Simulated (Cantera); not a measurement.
A Cantera script and what it prints.

```python
import numpy as np
import cantera as ct

gas_names = """
    CCL4 TiCL3 TiCL4
""".split()
cond_names = """
    Ti(a) Ti(b) Ti(L) C(gr) TiCL2(s) TiC(s) TiC(L)
""".split()


# ... load() reads the species with a 1 bar reference pressure and builds the phases ...
species = {s.name: s for s in load("nasa_gas.yaml", gas_names) + load("nasa_condensed.yaml", cond_names)}
# Each term lists the table entries of one substance; the one whose range holds T is used.
reactions = {
    '3 CCl4(g) + 4 Ti = 4 TiCl3(g) + 3 C':
        [(-3, ['CCL4']), (-4, ['Ti(a)', 'Ti(b)', 'Ti(L)']), (4, ['TiCL3']), (3, ['C(gr)'])],
    '2 TiCl2 + TiC = 3 Ti + CCl4(g)':
        [(-2, ['TiCL2(s)']), (-1, ['TiC(s)', 'TiC(L)']), (3, ['Ti(a)', 'Ti(b)', 'Ti(L)']), (1, ['CCL4'])],
    '4 TiCl3(g) + C = TiC + 3 TiCl4(g)':
        [(-4, ['TiCL3']), (-1, ['C(gr)']), (1, ['TiC(s)', 'TiC(L)']), (3, ['TiCL4'])],
}


def pick(names, T):
    return next(species[n] for n in names if species[n].thermo.min_temp <= T <= species[n].thermo.max_temp)


results = []
for label, terms in reactions.items():
    print(label)
    print("     T/K   dH/kJ  dS/(J/K)   dG/kJ   log10 K")
    for T in [300, 448, 548, 648, 748, 848, 948, 1048, 1148, 1248]:
        used = [(nu, pick(names, T)) for nu, names in terms]
        dH = sum(nu * s.thermo.h(T) for nu, s in used) / 1e6
        dS = sum(nu * s.thermo.s(T) for nu, s in used) / 1e3
        dG = dH - T * dS / 1e3
        logK = -dG * 1e6 / (ct.gas_constant * T * np.log(10))
        results.append((label, T, dH, dS, dG, logK, [s.name for _, s in used]))
        print(f"{T:8g} {dH:8.1f} {dS:8.1f} {dG:8.1f} {logK:8.2f}")
```

Output:

```
3 CCl4(g) + 4 Ti = 4 TiCl3(g) + 3 C
     T/K   dH/kJ  dS/(J/K)   dG/kJ   log10 K
     300  -1870.0    231.3  -1939.4   337.67
     448  -1874.7    218.6  -1972.6   229.99
     548  -1877.6    212.8  -1994.1   190.08
     648  -1880.5    207.8  -2015.2   162.44
     748  -1883.5    203.5  -2035.7   142.16
     848  -1886.7    199.5  -2055.9   126.63
     948  -1890.1    195.7  -2075.6   114.36
    1048  -1894.1    191.7  -2095.0   104.42
    1148  -1900.6    185.8  -2113.9    96.18
    1248  -1918.5    170.4  -2131.1    89.20
2 TiCl2 + TiC = 3 Ti + CCl4(g)
     T/K   dH/kJ  dS/(J/K)   dG/kJ   log10 K
     300   1119.3    203.3   1058.3  -184.26
     448   1116.9    196.8   1028.7  -119.94
     548   1115.0    193.1   1009.2   -96.19
     648   1113.1    189.9    990.0   -79.80
     748   1111.1    187.0    971.2   -67.82
     848   1109.0    184.5    952.6   -58.68
     948   1107.0    182.2    934.3   -51.48
    1048   1105.0    180.2    916.2   -45.66
    1148   1104.6    179.8    898.2   -40.87
    1248   1112.3    186.6    879.4   -36.81
4 TiCl3(g) + C = TiC + 3 TiCl4(g)
     T/K   dH/kJ  dS/(J/K)   dG/kJ   log10 K
     300   -316.3   -184.2   -261.0    45.45
     448   -313.7   -177.1   -234.4    27.33
     548   -312.5   -174.6   -216.8    20.66
     648   -311.4   -172.8   -199.4    16.08
     748   -310.4   -171.4   -182.2    12.72
     848   -309.5   -170.3   -165.1    10.17
     948   -308.7   -169.3   -148.2     8.16
    1048   -307.8   -168.5   -131.3     6.54
    1148   -306.9   -167.6   -114.5     5.21
    1248   -306.0   -166.9    -97.7     4.09
```

Standard-state values (1 bar) from the NASA 1993 polynomials, evaluated with Cantera. TiC: taken at fixed stoichiometry. Condensed species are held in their standard states even where they would react or evaporate.
